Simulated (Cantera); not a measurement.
Standard-state values (1 bar) from the NASA 1993 polynomials, evaluated with Cantera. Values are per mole of reaction as written; species without (g) are pure solids or liquids, kept so even where they would boil at 1 bar.

BCl3(g) + N2O(g) → NO(g) + BN + 3 Cl(g)

| T (K) | ΔH° (kJ) | ΔS° (J/K) | ΔG° (kJ) | log10 K |
|---|---|---|---|---|
| 723 | 530.7 | 221.6 | 370.4 | -26.76 |
| 873 | … | … | … | … |
| 1023 | 533.7 | 225.1 | 303.4 | -15.49 |
| 1173 | … | … | … | … |
| 1323 | … | … | … | … |
| 1473 | 537.9 | 228.6 | 201.2 | -7.14 |
| 1623 | … | … | … | … |

Question: What belongs in the gaps?

Answer: 
- 873, ΔH° (kJ): 532.2
- 873, ΔS° (J/K): 223.6
- 873, ΔG° (kJ): 337.0
- 873, log10 K: -20.16
- 1173, ΔH° (kJ): 535.2
- 1173, ΔS° (J/K): 226.5
- 1173, ΔG° (kJ): 269.5
- 1173, log10 K: -12.00
- 1323, ΔH° (kJ): 536.6
- 1323, ΔS° (J/K): 227.6
- 1323, ΔG° (kJ): 235.4
- 1323, log10 K: -9.29
- 1623, ΔH° (kJ): 539.2
- 1623, ΔS° (J/K): 229.4
- 1623, ΔG° (kJ): 166.9
- 1623, log10 K: -5.37
